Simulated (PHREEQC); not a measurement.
Part of a PHREEQC output (ion-association model, phreeqc.dat) (species under 1e-09 mol/kgw left out):

```
Initial solution 1.

-----------------------------Solution composition------------------------------

	Elements           Molality       Moles

	Cl                1.703e-01   1.703e-01
	N(-3)             1.700e-01   1.700e-01
	Na                8.230e-02   8.230e-02
	P                 4.100e-02   4.100e-02

----------------------------Description of solution----------------------------

                                       pH  =   7.781      Charge balance
                                       pe  =   4.000
    Specific Conductance (µS/cm,  25°C)  = 24647
                        Density (g/cm³)  =   1.00519
                               Volume (L)  =   1.00970
                        Activity of water  =   0.992
                 Ionic strength (mol/kgw)  =   2.833e-01
                       Mass of water (kg)  =   1.000e+00
                 Total alkalinity (eq/kg)  =   4.100e-02
                       Temperature (°C)  =  25.00
                  Electrical balance (eq)  =  -8.026e-15
 Percent error, 100*(Cat-|An|)/(Cat+|An|)  =  -0.00
                               Iterations  =   7
                                  Total H  = 1.117334e+02
                                  Total O  = 5.567022e+01

----------------------------Distribution of species----------------------------

                                               Log       Log       Log    mole V
   Species          Molality    Activity  Molality  Activity     Gamma  cm³/mol

   OH-             8.943e-07   6.069e-07    -6.048    -6.217    -0.168     -3.33
   H+              2.110e-08   1.655e-08    -7.676    -7.781    -0.105      0.00
   H2O             5.551e+01   9.921e-01     1.744    -0.003     0.000     18.07
Cl            1.703e-01
   Cl-             1.703e-01   1.175e-01    -0.769    -0.930    -0.161     18.53
N(-3)         1.700e-01
   NH4+            1.665e-01   1.078e-01    -0.779    -0.967    -0.189     18.30
   NH3             3.478e-03   3.712e-03    -2.459    -2.430     0.028     24.42
Na            8.230e-02
   Na+             8.079e-02   5.918e-02    -1.093    -1.228    -0.135     -0.83
   NaHPO4-         1.509e-03   1.094e-03    -2.821    -2.961    -0.140     53.77
P             4.100e-02
   HPO4-2          3.600e-02   9.482e-03    -1.444    -2.023    -0.579      8.60
   H2PO4-          3.486e-03   2.527e-03    -2.458    -2.597    -0.140     34.00
   NaHPO4-         1.509e-03   1.094e-03    -2.821    -2.961    -0.140     53.77
   PO4-3           7.078e-06   2.583e-07    -5.150    -6.588    -1.438    -19.27
   H3PO4           5.768e-09   6.157e-09    -8.239    -8.211     0.028     47.41

------------------------------Saturation indices-------------------------------

  Phase               SI** log IAP   log K(298 K,   1 atm)

  H2(g)           -23.61    -26.71   -3.10  H2
  H2O(g)           -1.51     -0.00    1.50  H2O
  Halite           -3.73     -2.16    1.57  NaCl
  NH3(g)           -4.23     -2.43    1.80  NH3
  O2(g)           -36.07    -38.96   -2.89  O2

**For a gas, SI = log10(fugacity). Fugacity = pressure * phi / 1 atm.
  For ideal gases, phi = 1.
```

What share of the P does its main species hold, and what mean charge does dissolved P carry?

HPO4-2 holds 88 % of the P; over all its species the charge per P is -1.88.

No solid was allowed to form. Rows of some solids may be left out of the saturation table. The pe isn't typed and stays at its default of 4, so the indices of metals, sulfur and redox gases mean little.
